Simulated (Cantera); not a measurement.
A perfectly stirred reactor is fed with CH4 : H2O = 1 : 0.58 (molar parts), at 0.178 atm; it is held at 1850 K, and followed from long to short residence time.

Cantera simulation using GRI-Mech 3.0 (53 species, 325 reactions); the numbers are that mechanism's predictions, not measurements. GRI-Mech 3.0 stops at C3 and has no aromatics, soot or wall deposition, so with more carbon than oxygen in the feed, carbon stays in small species such as C2H2 where larger ones or solid carbon would form.

Q: What does this change do: temperature 1850 to 1973 K?

A: 
| quantity | before | after |
|---|---|---|
| x(CH4) at τ = 1.40 s | 0.0143 | 0.00593 |
| x(H2O) at τ = 1.40 s | 0.0400 | 0.0124 |
| x(CH2CO) at τ = 1.40 s | 1.06e-5 | 4.23e-6 |
| x(HCO) at τ = 1.40 s | 1.84e-8 | 3.54e-8 |
| x(H2O2) at τ = 1.40 s | <1e-12 | <1e-12 |
| x(CH4) at τ = 30.0 ms | 0.0870 | 0.0383 |
| x(H2O) at τ = 30.0 ms | 0.205 | 0.137 |
| x(CH2CO) at τ = 30.0 ms | 9.41e-5 | 7.67e-5 |
| x(HCO) at τ = 30.0 ms | 6.77e-8 | 1.66e-7 |
| x(H2O2) at τ = 30.0 ms | 4.46e-12 | 8.05e-12 |

Q: What does this change do: CH4 1 to 2.5 parts?

A: 
| quantity | before | after |
|---|---|---|
| x(CH4) at τ = 1.40 s | 0.0143 | 0.0154 |
| x(H2O) at τ = 1.40 s | 0.0400 | 0.0128 |
| x(CH2CO) at τ = 1.40 s | 1.06e-5 | 6.26e-6 |
| x(HCO) at τ = 1.40 s | 1.84e-8 | 9.49e-9 |
| x(H2O2) at τ = 1.40 s | <1e-12 | <1e-12 |
| x(CH4) at τ = 30.0 ms | 0.0870 | 0.106 |
| x(H2O) at τ = 30.0 ms | 0.205 | 0.0971 |
| x(CH2CO) at τ = 30.0 ms | 9.41e-5 | 5.39e-5 |
| x(HCO) at τ = 30.0 ms | 6.77e-8 | 3.93e-8 |
| x(H2O2) at τ = 30.0 ms | 4.46e-12 | <1e-12 |

Q: What does this change do: CH4 1 to 7.5 parts?

A: 
```json
[
 {"quantity": "x(CH4) at τ = 1.40 s", "before": "0.0143", "after": "0.0159"},
 {"quantity": "x(H2O) at τ = 1.40 s", "before": "0.0400", "after": "0.00389"},
 {"quantity": "x(CH2CO) at τ = 1.40 s", "before": "1.06e-5", "after": "2.51e-6"},
 {"quantity": "x(HCO) at τ = 1.40 s", "before": "1.84e-8", "after": "3.60e-9"},
 {"quantity": "x(H2O2) at τ = 1.40 s", "before": "<1e-12", "after": "<1e-12"},
 {"quantity": "x(CH4) at τ = 30.0 ms", "before": "0.0870", "after": "0.118"},
 {"quantity": "x(H2O) at τ = 30.0 ms", "before": "0.205", "after": "0.0354"},
 {"quantity": "x(CH2CO) at τ = 30.0 ms", "before": "9.41e-5", "after": "2.17e-5"},
 {"quantity": "x(HCO) at τ = 30.0 ms", "before": "6.77e-8", "after": "1.66e-8"},
 {"quantity": "x(H2O2) at τ = 30.0 ms", "before": "4.46e-12", "after": "<1e-12"}
]
```
